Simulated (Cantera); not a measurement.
Cantera run:

```python
import numpy as np
import cantera as ct

gas_names = """
    O2 F2
""".split()
cond_names = """
    Ca(b) CaF2(a) CaO(s)
""".split()


def load(file, names, dense=False):
    # The tables refer to 1 bar. Condensed volumes are neglected.
    table = {s.name: s for s in ct.Species.list_from_file(file)}
    out = []
    for n in names:
        d = dict(table[n].input_data)
        d["thermo"] = dict(d["thermo"], **{"reference-pressure": 1e5})
        if dense:
            d["equation-of-state"] = {"model": "constant-volume", "density": "1e6 g/cm^3"}
        out.append(ct.Species.from_dict(d))
    return out


species = {s.name: s for s in load("nasa_gas.yaml", gas_names) + load("nasa_condensed.yaml", cond_names)}
T = 900
g = {n: (s.thermo.h(T) - T * s.thermo.s(T)) / (ct.gas_constant * T * np.log(10)) for n, s in species.items()}
valid = cond_names  # the entries whose range holds T


def stable(la, lb):
    # potentials (over RT ln 10) of the two non-metals from log10 p(O2) and log10 p(F2) in bar
    mu = {}
    mu["O"] = (g["O2"] + la) / 2
    mu["F"] = (g["F2"] + lb) / 2
    cost = {}
    for n in valid:
        c = species[n].composition
        cost[n] = (g[n] - sum(c.get(e, 0) * m for e, m in mu.items())) / c["Ca"]
    return min(cost, key=cost.get)


results = []
for lb in [0, -3.8, -7.6, -11.5, -15.3, -19.1, -22.9, -26.7, -30.5, -34.4, -38.2, -42]:
    row = [stable(la, lb) for la in [-28, -26.4, -24.9, -23.3, -21.8, -20.2, -18.7, -17.1, -15.6, -14, -12.4, -10.9, -9.3, -7.8, -6.2, -4.7, -3.1, -1.6, 0]]
    results.append(row)
    print(f"{lb:6.1f}  " + " ".join(f"{valid.index(n):x}" for n in row))
print("key: " + ", ".join(f"{i:x} {n}" for i, n in enumerate(valid)))
```

It prints:

```
   0.0  1 1 1 1 1 1 1 1 1 1 1 1 1 1 1 1 1 1 1
  -3.8  1 1 1 1 1 1 1 1 1 1 1 1 1 1 1 1 1 1 1
  -7.6  1 1 1 1 1 1 1 1 1 1 1 1 1 1 1 1 1 1 1
 -11.5  1 1 1 1 1 1 1 1 1 1 1 1 1 1 1 1 1 1 1
 -15.3  1 1 1 1 1 1 1 1 1 1 1 1 1 1 1 1 1 1 1
 -19.1  1 1 1 1 1 1 1 1 1 1 1 1 1 1 1 1 1 1 1
 -22.9  1 1 1 1 1 1 1 1 1 1 1 1 1 1 1 1 1 1 1
 -26.7  1 1 1 1 1 1 1 1 1 1 1 1 1 1 1 1 1 1 1
 -30.5  1 1 1 1 1 1 1 1 1 1 1 1 1 1 1 1 1 1 1
 -34.4  1 1 1 1 1 1 1 1 1 1 1 1 1 1 2 2 2 2 2
 -38.2  1 1 1 1 1 1 1 1 1 2 2 2 2 2 2 2 2 2 2
 -42.0  1 1 1 1 2 2 2 2 2 2 2 2 2 2 2 2 2 2 2
key: 0 Ca(b), 1 CaF2(a), 2 CaO(s)
```

Standard-state values (1 bar) from the NASA 1993 polynomials, evaluated with Cantera. Not in the tables: oxide halides.
